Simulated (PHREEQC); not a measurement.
PHREEQC input (ion-association model, phreeqc.dat):

```
SOLUTION 1
  temp 25
  units mmol/kgw
  pH 7 charge
  F 37.051
  K 0.051
  C(4) 1 CO2(g) 0
END
```

Output:

```
Initial solution 1.

-----------------------------Solution composition------------------------------

	Elements           Molality       Moles

	C(4)              3.384e-02   3.384e-02  Equilibrium with CO2(g)
	F                 3.705e-02   3.705e-02
	K                 5.100e-05   5.100e-05

----------------------------Description of solution----------------------------

                                       pH  =   2.316      Charge balance
                                       pe  =   4.000
    Specific Conductance (µS/cm,  25°C)  = 1965
                        Density (g/cm³)  =   0.99771
                               Volume (L)  =   1.00453
                        Activity of water  =   0.999
                 Ionic strength (mol/kgw)  =   5.234e-03
                       Mass of water (kg)  =   1.000e+00
                 Total alkalinity (eq/kg)  =  -3.700e-02
                       Total CO2 (mol/kg)  =   3.384e-02
                       Temperature (°C)  =  25.00
                  Electrical balance (eq)  =  -1.909e-15
 Percent error, 100*(Cat-|An|)/(Cat+|An|)  =  -0.00
                               Iterations  =   9
                                  Total H  = 1.110494e+02
                                  Total O  = 5.557391e+01

----------------------------Distribution of species----------------------------

                                               Log       Log       Log    mole V
   Species          Molality    Activity  Molality  Activity     Gamma  cm³/mol

   H+              5.183e-03   4.833e-03    -2.285    -2.316    -0.030      0.00
   OH-             2.262e-12   2.092e-12   -11.645   -11.680    -0.034     -4.06
   H2O             5.551e+01   9.987e-01     1.744    -0.001     0.000     18.07
C(4)          3.384e-02
   CO2             3.380e-02   3.384e-02    -1.471    -1.471     0.001     34.43
   (CO2)2          2.099e-05   2.102e-05    -4.678    -4.677     0.001     68.87
   HCO3-           3.354e-06   3.110e-06    -5.474    -5.507    -0.033     24.73
   CO3-2           4.079e-14   3.018e-14   -13.389   -13.520    -0.131     -5.12
F             3.705e-02
   HF              3.126e-02   3.130e-02    -1.505    -1.504     0.001     12.50
   F-              4.671e-03   4.318e-03    -2.331    -2.365    -0.034     -1.28
   HF2-            5.603e-04   5.186e-04    -3.252    -3.285    -0.034     22.10
H(0)          3.303e-16
   H2              1.651e-16   1.653e-16   -15.782   -15.782     0.001     28.61
K             5.100e-05
   K+              5.100e-05   4.716e-05    -4.292    -4.326    -0.034      9.04
O(0)          0.000e+00
   O2              0.000e+00   0.000e+00   -60.818   -60.818     0.001     30.40

------------------------------Saturation indices-------------------------------

  Phase               SI** log IAP   log K(298 K,   1 atm)

  CO2(g)           -0.00     -1.47   -1.47  CO2	 Pressure   1.0 atm, phi 0.994
  H2(g)           -12.68    -15.78   -3.10  H2
  H2O(g)           -1.50     -0.00    1.50  H2O
  O2(g)           -57.93    -60.82   -2.89  O2

**For a gas, SI = log10(fugacity). Fugacity = pressure * phi / 1 atm.
  For ideal gases, phi = 1.
```

This is a speciation only: nothing precipitates in the calculation. Complexes and solids missing from the database can't appear. Rows of some solids may be left out of the saturation table. The pe isn't typed and stays at its default of 4, so the indices of metals, sulfur and redox gases mean little. The printed conductance leaves out ions that have no diffusion coefficient in the database.
